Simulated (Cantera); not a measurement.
**Titanium nitride, carbide and oxide coatings: Ti(OiPr)₄ + H₂ + N₂**

Charge: 1 mol Ti(OiPr)₄, 190 mol H₂, 0.25 mol N₂.

Method: chemical equilibrium by Gibbs-energy minimisation in Cantera with the NASA 1993 tables (ideal gas, pure condensed phases). Candidate condensed phases: C, C₆H₆, C₇H₈, C₈H₁₈, H₂O, Ti, TiC, TiN, TiO, TiO₂, Ti₂O₃, Ti₃O₅, Ti₄O₇; 139 gas species. The feed counts by its element totals alone. Mutual solubility and eutectic melting of coexisting phases are not modelled. TiN, TiC: taken at fixed stoichiometry. Condensed phases not in the tables: Magnéli phases beyond Ti₄O₇, solid solutions among these carbides, nitrides and lower oxides. Rates play no part.

Stable condensed phases:

```
T in °C \ P in Pa
             10     32    100    320   1000   3200  10000  32000 100000
   1550       A      A      A      A      A      A      A      A      A
   1475       A      A      A      A      A      A      A      A      A
   1400       A      A      A      A      A      A      A      A      A
   1325       A      A      A      A      A      A      A      A      A
   1250       A      A      A      A      A      A      A      A      A
   1175       A      A      A      A      A      A      A      A      A
   1100       A      A      A      A      A      A      A      A      B
   1025       A      A      A      A      A      A      A      B      C
    950       A      A      A      A      A      B      B      C      D
    875       A      A      A      A      B      C      D      E      E
```

A: C + TiC; B: C + TiC + TiN; C: C + TiN + Ti₃O₅; D: C + Ti₃O₅; E: C + Ti₄O₇.
